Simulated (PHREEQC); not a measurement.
Predominance of Mn at 25 °C: total Mn 9e-05 mol/kgw, C(4) 0.0027, in an inert sodium salt; pH is set by adding NaOH or an inert acid, and the ionic strength runs from 0.0094 to 0.15 mol/kgw over the map. No CO2 enters from the air. The second axis is pe, inside the stability field of water, with full redox equilibrium; C(-4) is shut off. The run lets Rhodochrosite, Pyrochroite, Pyrolusite, Manganite, Hausmannite, Bixbyite precipitate or redissolve, and no other solid.  Each point names the form that holds most of the Mn.

Equilibrium calculation in PHREEQC: ion-association model, wateq4f.dat.

Problem. Which form predominates at each of these points? (1) pH 13, pe -2.5 (Eh -0.15 V); (2) pH 10, pe 8 (Eh 0.47 V); (3) pH 12, pe 0.5 (Eh 0.03 V).

Solution. (1) Hausmannite (solid); (2) Pyrolusite (solid); (3) Hausmannite (solid).

Phases and species missing from the database can't appear, and slow reactions may keep a real system off this map.
